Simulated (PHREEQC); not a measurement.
Part of a PHREEQC output (ion-association model, wateq4f.dat) (species under 1e-09 mol/kgw left out):

```
Initial solution 1.

-----------------------------Solution composition------------------------------

	Elements           Molality       Moles

	Al                3.400e-03   3.400e-03
	C(4)              4.500e-06   4.500e-06
	N(5)              1.020e-02   1.020e-02
	S(6)              5.600e-02   5.600e-02

----------------------------Description of solution----------------------------

                                       pH  =   1.220      Charge balance
                                       pe  =   4.000
                        Activity of water  =   0.998
                 Ionic strength (mol/kgw)  =   9.257e-02
                       Mass of water (kg)  =   1.000e+00
                 Total alkalinity (eq/kg)  =  -1.120e-01
                       Total CO2 (mol/kg)  =   4.500e-06
                       Temperature (°C)  =  25.00
                  Electrical balance (eq)  =   9.572e-14
 Percent error, 100*(Cat-|An|)/(Cat+|An|)  =   0.00
                               Iterations  =  15
                                  Total H  = 1.111244e+02
                                  Total O  = 5.576083e+01

----------------------------Distribution of species----------------------------

                                               Log       Log       Log    mole V
   Species          Molality    Activity  Molality  Activity     Gamma  cm³/mol

   H+              7.281e-02   6.032e-02    -1.138    -1.220    -0.082      0.00
   H2O             5.551e+01   9.976e-01     1.744    -0.001     0.000     18.07
Al            3.400e-03
   AlSO4+          2.372e-03   1.854e-03    -2.625    -2.732    -0.107     (0)
   Al+3            6.105e-04   1.123e-04    -3.214    -3.950    -0.735     (0)
   Al(SO4)2-       3.915e-04   3.060e-04    -3.407    -3.514    -0.107     (0)
   AlHSO4+2        2.604e-05   9.916e-06    -4.584    -5.004    -0.419     (0)
   AlOH+2          4.668e-08   1.845e-08    -7.331    -7.734    -0.403     (0)
C(4)          4.500e-06
   CO2             4.500e-06   4.597e-06    -5.347    -5.338     0.009     (0)
N(5)          1.020e-02
   NO3-            1.020e-02   7.748e-03    -1.991    -2.111    -0.119     (0)
S(6)          5.600e-02
   HSO4-           3.917e-02   3.061e-02    -1.407    -1.514    -0.107     (0)
   SO4-2           1.365e-02   5.219e-03    -1.865    -2.282    -0.418     (0)
   AlSO4+          2.372e-03   1.854e-03    -2.625    -2.732    -0.107     (0)
   Al(SO4)2-       3.915e-04   3.060e-04    -3.407    -3.514    -0.107     (0)
   AlHSO4+2        2.604e-05   9.916e-06    -4.584    -5.004    -0.419     (0)

------------------------------Saturation indices-------------------------------

  Phase               SI** log IAP   log K(298 K,   1 atm)

  Al(OH)3(a)      -11.09     -0.29   10.80  Al(OH)3
  Basaluminite    -28.60     -5.90   22.70  Al4(OH)10SO4
  Boehmite         -8.88     -0.29    8.58  AlOOH
  CO2(g)           -3.87     -5.34   -1.47  CO2
  Diaspore         -7.17     -0.29    6.88  AlOOH
  Gibbsite         -8.40     -0.29    8.11  Al(OH)3
  H2(g)           -10.44    -13.59   -3.15  H2
  H2O(g)           -1.51     -0.00    1.51  H2O
  Jurbanite        -1.78     -5.01   -3.23  AlOHSO4
  O2(g)           -62.31    -65.20   -2.89  O2

**For a gas, SI = log10(fugacity). Fugacity = pressure * phi / 1 atm.
  For ideal gases, phi = 1.
```

**Question.** What share of the S does its main species hold, and what mean charge does dissolved S carry?

**Answer.** HSO4- holds 70 % of the S; over all its species the charge per S is -1.15.

This is a speciation only: nothing precipitates in the calculation. Complexes and solids missing from the database can't appear. Rows of some solids may be left out of the saturation table. The pe isn't typed and stays at its default of 4, so the indices of metals, sulfur and redox gases mean little.
